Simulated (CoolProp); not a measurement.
Model: reference Helmholtz-energy equation of state, Akasaka 2012, in CoolProp.

Task: Give the vapour pressure (bar), liquid density (kg/m³), vapour density (kg/m³), enthalpy of vaporisation (kJ/kg) of saturated CF3OCH3 (HFE-143m) at 18.75 °C.

Result: 
```csv
T (°C),p (bar),liquid density (kg/m³),vapour density (kg/m³),enthalpy of vaporisation (kJ/kg)
18.75,4.76,1110,22.8,183
```
